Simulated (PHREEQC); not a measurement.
PHREEQC input (ion-association model, phreeqc.dat):

```
SOLUTION 1
  temp 55
  units mol/kgw
  pH 7 charge
  S(6) 0.14
  N(5) 4.4e-05
  K 4.4e-05
END
```

Output (species under 1e-12 mol/kgw left out):

```
Initial solution 1.

-----------------------------Solution composition------------------------------

	Elements           Molality       Moles

	K                 4.400e-05   4.400e-05
	N(5)              4.400e-05   4.400e-05
	S(6)              1.400e-01   1.400e-01

----------------------------Description of solution----------------------------

                                       pH  =   0.914      Charge balance
                                       pe  =   4.000
    Specific Conductance (µS/cm,  55°C)  = 86131
                        Density (g/cm³)  =   0.99380
                               Volume (L)  =   1.02006
                        Activity of water  =   0.995
                 Ionic strength (mol/kgw)  =   1.662e-01
                       Mass of water (kg)  =   1.000e+00
                 Total alkalinity (eq/kg)  =  -2.800e-01
                       Temperature (°C)  =  55.00
                  Electrical balance (eq)  =   5.313e-13
 Percent error, 100*(Cat-|An|)/(Cat+|An|)  =   0.00
                               Iterations  =   9
                                  Total H  = 1.112924e+02
                                  Total O  = 5.606635e+01

----------------------------Distribution of species----------------------------

                                               Log       Log       Log    mole V
   Species          Molality    Activity  Molality  Activity     Gamma  cm³/mol

   H+              1.531e-01   1.219e-01    -0.815    -0.914    -0.099      0.00
   H2O             5.551e+01   9.950e-01     1.744    -0.002     0.000     18.28
K             4.400e-05
   K+              4.224e-05   3.013e-05    -4.374    -4.521    -0.147     10.01
   KSO4-           1.758e-06   1.313e-06    -5.755    -5.882    -0.127     34.77
N(5)          4.400e-05
   NO3-            4.400e-05   3.069e-05    -4.357    -4.513    -0.156     31.81
S(6)          1.400e-01
   HSO4-           1.269e-01   9.419e-02    -0.896    -1.026    -0.129     41.78
   SO4-2           1.308e-02   3.853e-03    -1.883    -2.414    -0.531     17.95
   KSO4-           1.758e-06   1.313e-06    -5.755    -5.882    -0.127     34.77

------------------------------Saturation indices-------------------------------

  Phase               SI** log IAP   log K(328 K,   1 atm)

  H2(g)            -9.96    -13.10   -3.14  H2
  H2O(g)           -0.81     -0.00    0.81  H2O
  O2(g)           -54.35    -57.40   -3.05  O2

**For a gas, SI = log10(fugacity). Fugacity = pressure * phi / 1 atm.
  For ideal gases, phi = 1.
```

No solid was allowed to form. Complexes and solids missing from the database can't appear. Away from 25 °C the constants follow the database's enthalpies or fits; those with neither stay at their 25 °C values. Rows of some solids may be left out of the saturation table. The pe isn't typed and stays at its default of 4, so the indices of metals, sulfur and redox gases mean little. Solids whose constants lack an enthalpy keep their 25 °C log K in the table.
